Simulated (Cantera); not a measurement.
What does this Cantera script print?

```python
import numpy as np
import cantera as ct

gas_names = """
    N2O NbO2 N
""".split()
cond_names = """
    NbO(s) NbO(L)
""".split()


# ... load() reads the species with a 1 bar reference pressure and builds the phases ...
species = {s.name: s for s in load("nasa_gas.yaml", gas_names) + load("nasa_condensed.yaml", cond_names)}
# Each term lists the table entries of one substance; the one whose range holds T is used.
reactions = {
    'NbO + N2O(g) = NbO2(g) + 2 N(g)':
        [(-1, ['NbO(s)', 'NbO(L)']), (-1, ['N2O']), (1, ['NbO2']), (2, ['N'])],
}


def pick(names, T):
    return next(species[n] for n in names if species[n].thermo.min_temp <= T <= species[n].thermo.max_temp)


results = []
for label, terms in reactions.items():
    print(label)
    print("     T/K   dH/kJ  dS/(J/K)   dG/kJ   log10 K")
    for T in [998, 1098, 1198, 1298, 1398, 1498, 1598, 1698, 1798]:
        used = [(nu, pick(names, T)) for nu, names in terms]
        dH = sum(nu * s.thermo.h(T) for nu, s in used) / 1e6
        dS = sum(nu * s.thermo.s(T) for nu, s in used) / 1e3
        dG = dH - T * dS / 1e3
        logK = -dG * 1e6 / (ct.gas_constant * T * np.log(10))
        results.append((label, T, dH, dS, dG, logK, [s.name for _, s in used]))
        print(f"{T:8g} {dH:8.1f} {dS:8.1f} {dG:8.1f} {logK:8.2f}")
```

Output:

```
NbO + N2O(g) = NbO2(g) + 2 N(g)
     T/K   dH/kJ  dS/(J/K)   dG/kJ   log10 K
     998   1081.6    312.0    770.2   -40.31
    1098   1080.5    311.1    739.0   -35.16
    1198   1079.4    310.0    708.0   -30.87
    1298   1078.1    309.0    677.0   -27.24
    1398   1076.6    307.9    646.2   -24.14
    1498   1075.0    306.8    615.4   -21.46
    1598   1073.3    305.7    584.8   -19.11
    1698   1071.5    304.6    554.3   -17.05
    1798   1069.5    303.5    523.9   -15.22
```

Source: NASA polynomial tables (part measured, part estimated), evaluated in Cantera. NbO: taken at fixed stoichiometry. Condensed species are held in their standard states even where they would react or evaporate.
